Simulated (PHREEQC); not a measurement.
Predominance of Mn at 25 °C: total Mn 5e-06 mol/kgw, in an inert sodium salt; pH is set by adding NaOH or an inert acid, and the ionic strength runs from 0.10 to 0.49 mol/kgw over the map. No CO2 enters from the air. The second axis is log10 of total C(4) in mol/kgw; Mn is present as Mn(2), closed to oxygen. Solids allowed: Rhodochrosite, Pyrochroite. Others were left out.  Each point names the form that holds most of the Mn.

The numbers come from PHREEQC with the ion-association model, wateq4f.dat.

Task: Which form predominates at each of these points? (1) pH 9.5, log total C(4) -1; (2) pH 12, log total C(4) -5.58; (3) pH 5.12, log total C(4) -1.42; (4) pH 12, log total C(4) -5.17; (5) pH 8.88, log total C(4) -4.75; (6) pH 11.38, log total C(4) -1.

Result: (1) Rhodochrosite (solid); (2) Pyrochroite (solid); (3) Mn+2; (4) Pyrochroite (solid); (5) Mn+2; (6) Rhodochrosite (solid).

Phases and species missing from the database can't appear, and slow reactions may keep a real system off this map.
